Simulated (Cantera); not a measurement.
What does this Cantera script print?

```python
import numpy as np
import cantera as ct

gas = ct.Solution("gri30.yaml")
gas.TPX = 575, 13332, {'CH4': 1, 'C2H6': 0.041, 'C3H8': 0.74, 'O2': 6.49, 'N2': 24.4}
flame = ct.FreeFlame(gas, width=0.16)
flame.set_refine_criteria(ratio=3, slope=0.08, curve=0.16)
flame.transport_model = "mixture-averaged"
flame.solve(loglevel=0, auto=True)
z, T = flame.grid, flame.T
thick = (T[-1] - T[0]) / np.gradient(T, z).max()
show = ['CH4', 'C2H6', 'C3H8', 'H2', 'CH2O', 'H2O2']
print(f"laminar burning velocity  {flame.velocity[0] * 100:.3f} cm/s")
print(f"burnt temperature         {T[-1]:.1f} K")
print(f"thermal thickness         {thick * 1e3:.4f} mm")
print(f"grid points               {len(z)}")
z0 = z[flame.heat_release_rate.argmax()]
print(f"{'z/mm':>9s}{'T/K':>9s}{'u/(m/s)':>9s}" + "".join(f"{s:>11s}" for s in show))
rows = []
for k in (-3, -2, -1.5, -1, -0.5, -0.25, 0, 0.25, 0.5, 1, 2, 4, 8):
    zz = z0 + k * thick
    rows.append([k * thick, np.interp(zz, z, T), np.interp(zz, z, flame.velocity),
                 *(np.interp(zz, z, flame.X[gas.species_index(s)]) for s in show)])
    print(f"{rows[-1][0] * 1e3:9.3f}{rows[-1][1]:9.1f}{rows[-1][2]:9.3f}" + "".join(f"{x:11.3e}" for x in rows[-1][3:]))
```

Result:

```
laminar burning velocity  175.434 cm/s
burnt temperature         2259.3 K
thermal thickness         1.8397 mm
grid points               159
     z/mm      T/K  u/(m/s)        CH4       C2H6       C3H8         H2       CH2O       H2O2
   -5.519    575.1    1.756  3.058e-02  1.254e-03  2.264e-02  6.921e-04  1.079e-07  3.243e-09
   -3.679    575.7    1.760  3.052e-02  1.253e-03  2.260e-02  2.249e-03  1.869e-06  4.256e-08
   -2.760    578.5    1.773  3.040e-02  1.253e-03  2.255e-02  4.345e-03  1.120e-05  1.903e-07
   -1.840    604.5    1.863  2.977e-02  1.295e-03  2.228e-02  8.964e-03  9.315e-05  8.055e-07
   -0.920    873.7    2.750  2.453e-02  2.145e-03  1.703e-02  1.825e-02  6.915e-04  3.046e-06
   -0.460   1244.4    4.014  1.577e-02  1.577e-03  5.898e-03  2.317e-02  1.297e-03  5.453e-06
    0.000   1616.1    5.306  5.243e-03  1.506e-04  2.424e-04  2.314e-02  8.434e-04  1.264e-06
    0.460   1775.8    5.856  7.322e-04  1.440e-06  6.055e-07  1.785e-02  1.625e-04  1.603e-07
    0.920   1811.5    5.967  5.746e-05  3.526e-09  2.766e-10  1.412e-02  1.349e-05  8.653e-08
    1.840   1835.0    6.017  3.082e-07  6.971e-14  4.515e-16  1.300e-02  6.670e-08  8.110e-08
    3.679   1861.8    6.078  6.003e-11  1.687e-19  6.998e-23  1.355e-02  2.541e-11  7.358e-08
    7.359   1896.0    6.171  1.543e-15  5.653e-25  2.418e-30  1.332e-02  1.152e-11  6.378e-08
   14.718   1946.7    6.312  4.843e-18 -4.787e-30  2.529e-38  1.235e-02  1.081e-11  5.160e-08
```

Model: GRI-Mech 3.0 (53 species, 325 reactions), integrated in Cantera. GRI-Mech 3.0 was tuned for natural gas; its chemistry of propane as a main component is partial and can be far from experiment. Burning velocities carry a grid error of a few per cent, more on coarse grids.
